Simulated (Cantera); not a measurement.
Feed: 1 mol SiH₄, 0.71 mol NO, a varied amount of N₂, held at 1.33 mbar.

Cantera equilibrium calculation (NASA polynomials, part measured and part estimated; ideal gas, pure solids and liquids). Candidate condensed phases: H₂O, Si, SiO₂, Si₂N₂O, Si₃N₄; 35 gas species. Mutual solubility and eutectic melting of coexisting phases are not modelled. The tables hold silica as quartz up to 1696 K and as liquid above; real silica turns to tridymite and cristobalite and melts near 1996 K. Equilibrium is a limit: real reactors are often held back by kinetics, nucleation or transport.

Stable condensed phases, one row left out:

```
T in K \ n(N₂) in mol
          24  45  67  88 110 130 150 170 200
   2025    A   A   A   A   A   A   A   A   A
   1950    A   A   A   A   A   A   A   A   A
   1875    B   A   A   A   A   A   A   A   A
   1725    B   B   B   B   B   B   B   B   B
   1650    C   D   E   E   E   E   E   E   E
   1575    C   C   C   C   C   C   C   C   C
   1500    F   C   C   C   C   C   C   C   C
   1425    F   F   F   F   F   F   F   F   F
   1350    F   F   F   F   F   F   F   F   F
   1275    F   F   F   F   F   F   F   F   F
```

A: gas only; B: Si; C: Si₂N₂O; D: Si₂N₂O + Si₃N₄; E: Si₃N₄; F: SiO₂ + Si₂N₂O.

Give the row for 1800 K.

24: Si; 45: Si; 67: Si; 88: Si; 110: gas only; 130: gas only; 150: gas only; 170: gas only; 200: gas only.
